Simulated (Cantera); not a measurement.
**Fluorocarbon and chlorocarbon gases: CCl4 + F2**

Charge: 1 mol CCl4, 1.6 mol F2, equilibrated at 1050 K.

Cantera equilibrium calculation (NASA polynomials, part measured and part estimated; ideal gas, pure solids and liquids). Candidate condensed phases: C; 27 gas species. Gases not in the tables: C2F6 and larger saturated fluorocarbons, chlorinated aromatics. The numbers say what is thermodynamically allowed, not how fast it happens.

From 0.00750 Torr to 750 Torr the condensed part is C(graphite). The main C-bearing gas is CF4 throughout. The share of C in condensed phases is highest at 0.00750 Torr (19.8 %) and lowest at 750 Torr (13.8 %).

```
P (Pa)  x Cl2  x CF4      x Cl  x CClF3  x CCl2F2  n C(graphite)
------  -----  -----  --------  -------  --------  -------------
1       0.554  0.257     0.186  0.00260   3.17e-5          0.198
10      0.657  0.273    0.0642  0.00527  0.000123          0.196
100     0.693  0.276    0.0209  0.00971  0.000411          0.193
1000    0.702  0.273   0.00664   0.0172   0.00131          0.186
10000   0.700  0.264   0.00210   0.0298   0.00405          0.172
100000  0.685  0.248  0.000655   0.0500    0.0122          0.138
```
x: gas mole fraction; n: condensed amount in mol.
